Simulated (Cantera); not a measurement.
A freely propagating, adiabatic, planar premixed flame of C2H6 : O2 : N2 = 1 : 2.92 : 11 (molar parts), equivalence ratio 1.2, unburnt at 425 K and 80000 Pa; mixture-averaged transport, grid criteria slope 0.08 and curve 0.16, no radiation.

Model: GRI-Mech 3.0 (53 species, 325 reactions), integrated in Cantera. Burning velocities carry a grid error of a few per cent, more on coarse grids.

x: mole fraction of selected species; z is measured from the peak of heat release.

| z (mm) | T (K) | u (m/s) | x C2H6 | x O2 | x CO2 | x H2O | x H | x NO2 |
|---|---|---|---|---|---|---|---|---|
| -1.20 | 425 | 0.762 | 0.0669 | 0.195 | 1.63e-7 | 2.95e-5 | <1e-8 | <1e-8 |
| -0.798 | 427 | 0.768 | 0.0667 | 0.195 | 3.38e-6 | 0.000321 | <1e-8 | <1e-8 |
| -0.598 | 435 | 0.786 | 0.0664 | 0.193 | 2.27e-5 | 0.00143 | <1e-8 | (withheld) |
| -0.399 | 506 | 0.923 | 0.0645 | 0.186 | 0.000343 | 0.00961 | 4.40e-8 | (withheld) |
| -0.199 | 963 | 1.82 | 0.0452 | 0.144 | 0.00486 | 0.0531 | 3.95e-5 | (withheld) |
| -0.0997 | 1401 | 2.71 | 0.0192 | 0.0992 | 0.0124 | 0.0917 | 0.000551 | (withheld) |
| 0 | 1787 | 3.53 | 0.00133 | 0.0512 | 0.0246 | 0.127 | 0.00385 | (withheld) |
| 0.0997 | 1957 | 3.87 | 6.38e-6 | 0.0230 | 0.0382 | 0.145 | 0.00838 | <1e-8 |
| 0.199 | 2003 | 3.95 | <1e-8 | 0.0122 | 0.0492 | 0.150 | 0.0109 | <1e-8 |
| 0.399 | 2035 | 3.99 | <1e-8 | 0.00693 | 0.0606 | 0.150 | 0.0118 | <1e-8 |
| 0.798 | 2072 | 4.05 | <1e-8 | 0.00521 | 0.0659 | 0.151 | 0.0107 | <1e-8 |
| 1.60 | 2118 | 4.13 | <1e-8 | 0.00394 | 0.0674 | 0.154 | 0.00853 | <1e-8 |
| 3.19 | 2169 | 4.21 | <1e-8 | 0.00258 | 0.0686 | 0.157 | 0.00612 | <1e-8 |

Task: What belongs in the gaps?

Result: 
- -0.598, x NO2: 2.88e-8
- -0.399, x NO2: 2.85e-7
- -0.199, x NO2: 6.44e-7
- -0.0997, x NO2: 1.54e-7
- 0, x NO2: 1.32e-8
